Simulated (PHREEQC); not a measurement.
Solution (25 °C): 0.28 mol/kgw K2CO3, 0.0056 mol/kgw KNO3 and 3.6e-05 mol/kgw Fe2(SO4)3. Closed to the air; pH follows from the charge balance.

Computed with PHREEQC (ion-association model, phreeqc.dat).

Q: Give the saturation index SI = log(IAP/K) of Hematite (Fe2O3), Goethite (FeOOH), before anything precipitates. Which could form?

A: Hematite +15.61; Goethite +6.80. Supersaturated: Hematite, Goethite. (pH 11.49.)

Ionic strength above about 0.7 mol/kgw puts this run outside the model's range.

A positive SI says that a solid can form, not how fast.
